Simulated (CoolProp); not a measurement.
R1234yf at 293.15 K and 1.76 MPa is throttled through a valve to 1.11 MPa with no heat exchange. Each further row changes one setting.

Computed with CoolProp (reference Helmholtz-energy equation of state, Lemmon 2022).

```
case                       temperature change (K)  final phase  final density (kg/m³)
-------------------------  ----------------------  -----------  ---------------------
as stated                                    +0.0       liquid                    [?]
outlet pressure 0.333 MPa                     [?]          [?]                    112
outlet pressure 1.44 MPa                     +0.0       liquid                    [?]
```

### Question
Fill in the missing entries.

### Answer

- as stated, final density (kg/m³): 1110
- outlet pressure 0.333 MPa, temperature change (K): -18.4
- outlet pressure 0.333 MPa, final phase: two-phase, vapour fraction 0.152
- outlet pressure 1.44 MPa, final density (kg/m³): 1120
